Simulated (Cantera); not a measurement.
Predominance diagram of Al at 1300 K against the partial pressures of O₂ and N₂ (log10, bar). Source: NASA polynomial tables (part measured, part estimated), evaluated in Cantera. Candidates: Al(l), AlN(s), Al₂O₃(s). Only these pure phases compete in this equilibrium. 

```
log p(N₂) \ log p(O₂)
        columns: -27, -24.9, -22.8, -20.8, -18.7, -16.6, -14.5, -12.5, -10.4, -8.3, -6.2, -4.2, -2.1, 0
      0  A A B B B B B B B B B B B B
   -0.9  A B B B B B B B B B B B B B
   -1.9  A B B B B B B B B B B B B B
   -2.8  A B B B B B B B B B B B B B
   -3.7  A B B B B B B B B B B B B B
   -4.6  B B B B B B B B B B B B B B
   -5.6  B B B B B B B B B B B B B B
   -6.5  B B B B B B B B B B B B B B
   -7.4  B B B B B B B B B B B B B B
   -8.4  B B B B B B B B B B B B B B
   -9.3  B B B B B B B B B B B B B B
  -10.2  B B B B B B B B B B B B B B
  -11.1  B B B B B B B B B B B B B B
  -12.1  B B B B B B B B B B B B B B
    -13  B B B B B B B B B B B B B B
```

A: AlN(s); B: Al₂O₃(s).
